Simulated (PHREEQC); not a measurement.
Model water analysis in mg/L, 52 °C, pH 6.23, pe 9.2:

| constituent | mg/L |
|---|---|
| Na | 0.158 |
| K | 0.0896 |
| Ca | 2.61 |
| Mg | 0.196 |
| Cl | 2.61 |
| S(6) as SO4 | 0.336 |
| Alkalinity as HCO3 | 4.31 |
| Cd | 0.0851 |
| Sr | 0.00826 |
| B | 0.00206 |
| Ba | 0.0348 |
| O(0) (dissolved oxygen) | 0.0271 |

Valence states are taken as typed.

All values are PHREEQC results (ion-association model, wateq4f.dat), not measurements.

Each row changes one thing in this solution. No solid was allowed to form.

| case | CO2 (mol/kgw) | HCO3- (mol/kgw) | CaHCO3+ (mol/kgw) | CaSO4 (mol/kgw) | MgSO4 (mol/kgw) | CO3-2 (mol/kgw) | SI of Otavite (CdCO3) | SI of Barite (BaSO4) |
|---|---|---|---|---|---|---|---|---|
| as made | 7.92e-5 | 7.10e-5 | 6.99e-8 | 4.85e-8 | 1.06e-8 | 8.68e-9 | -2.15 | -2.46 |
| all concentrations times 2 at the same typed pH | 0.000157 | 0.000141 | 2.70e-7 | 1.80e-7 | 3.93e-8 | 1.76e-8 | -1.57 | -1.90 |
| temperature from 52 to 65 °C at the same typed pH | 8.13e-5 | 7.09e-5 | 7.41e-8 | 5.31e-8 | 1.38e-8 | 9.36e-9 | -2.12 | -2.55 |
| pH from 6.23 to 5.93 at the same alkalinity | 0.000160 | 7.17e-5 | 7.05e-8 | 4.85e-8 | 1.06e-8 | 4.39e-9 | -2.45 | -2.46 |
| O(0) from 0.0271 to 0.0542 mg/L | 7.92e-5 | 7.10e-5 | 6.99e-8 | 4.85e-8 | 1.06e-8 | 8.68e-9 | -2.15 | -2.46 |
| Sr from 0.00826 to 0.00413 mg/L | 7.92e-5 | 7.10e-5 | 6.99e-8 | 4.85e-8 | 1.06e-8 | 8.68e-9 | -2.15 | -2.46 |

Complexes and solids missing from the database can't appear. At this temperature some constants are extrapolated from 25 °C, and those without enthalpy data are left unchanged.
